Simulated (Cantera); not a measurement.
Input (Python, Cantera):

```python
import numpy as np
import cantera as ct

gas = ct.Solution("gri30.yaml")
gas.TPX = 400, 63000, {'C2H4': 1, 'O2': 2.73, 'N2': 8.18}
flame = ct.FreeFlame(gas, width=0.055)
flame.set_refine_criteria(ratio=3, slope=0.08, curve=0.16)
flame.transport_model = "mixture-averaged"
flame.solve(loglevel=0, auto=True)
z, T = flame.grid, flame.T
thick = (T[-1] - T[0]) / np.gradient(T, z).max()
show = ['C2H4', 'O2', 'HCO', 'CH4', 'C2H', 'C2H2']
print(f"laminar burning velocity  {flame.velocity[0] * 100:.3f} cm/s")
print(f"burnt temperature         {T[-1]:.1f} K")
print(f"thermal thickness         {thick * 1e3:.4f} mm")
print(f"grid points               {len(z)}")
z0 = z[flame.heat_release_rate.argmax()]
print(f"{'z/mm':>9s}{'T/K':>9s}{'u/(m/s)':>9s}" + "".join(f"{s:>11s}" for s in show))
rows = []
for k in (-3, -2, -1.5, -1, -0.5, -0.25, 0, 0.25, 0.5, 1, 2, 4, 8):
    zz = z0 + k * thick
    rows.append([k * thick, np.interp(zz, z, T), np.interp(zz, z, flame.velocity),
                 *(np.interp(zz, z, flame.X[gas.species_index(s)]) for s in show)])
    print(f"{rows[-1][0] * 1e3:9.3f}{rows[-1][1]:9.1f}{rows[-1][2]:9.3f}" + "".join(f"{x:11.3e}" for x in rows[-1][3:]))
```

Result:

```
laminar burning velocity  192.315 cm/s
burnt temperature         2560.5 K
thermal thickness         0.3011 mm
grid points               160
     z/mm      T/K  u/(m/s)       C2H4         O2        HCO        CH4        C2H       C2H2
   -0.903    400.0    1.923  8.395e-02  2.292e-01  1.310e-13  1.522e-08  2.295e-27  7.428e-10
   -0.602    400.1    1.925  8.389e-02  2.290e-01  9.358e-12  3.483e-07  4.926e-24  2.594e-08
   -0.452    401.0    1.932  8.377e-02  2.287e-01  1.580e-10  2.969e-06  1.262e-21  3.193e-07
   -0.301    412.3    1.995  8.326e-02  2.270e-01  4.643e-09  3.533e-05  6.289e-19  6.091e-06
   -0.151    731.8    3.617  7.127e-02  2.015e-01  6.378e-06  9.396e-04  4.356e-11  4.409e-04
   -0.075   1242.5    6.297  4.418e-02  1.534e-01  1.245e-04  1.750e-03  1.881e-07  2.078e-03
    0.000   1710.5    8.877  1.424e-02  1.002e-01  2.341e-04  1.168e-03  7.938e-06  4.098e-03
    0.075   1984.6   10.421  1.907e-03  6.309e-02  1.319e-04  3.553e-04  1.725e-05  2.119e-03
    0.151   2082.8   10.956  1.162e-04  4.367e-02  3.291e-05  5.889e-05  4.844e-06  3.145e-04
    0.301   2125.6   11.129  1.811e-07  3.039e-02  5.152e-07  7.125e-07  3.150e-08  1.406e-06
    0.602   2164.1   11.255  4.472e-12  2.496e-02  1.314e-07  2.430e-10  2.795e-12  1.063e-10
    1.204   2211.8   11.452  1.909e-16  2.276e-02  1.109e-07  5.310e-14  2.939e-16  1.051e-14
    2.409   2279.4   11.742  4.706e-23  2.087e-02  8.695e-08  4.719e-16  4.129e-21  1.341e-19
```

Cantera simulation using GRI-Mech 3.0 (53 species, 325 reactions); the numbers are that mechanism's predictions, not measurements. GRI-Mech 3.0 was tuned for natural gas; its chemistry of ethylene as a main component is partial and can be far from experiment. Burning velocities carry a grid error of a few per cent, more on coarse grids.
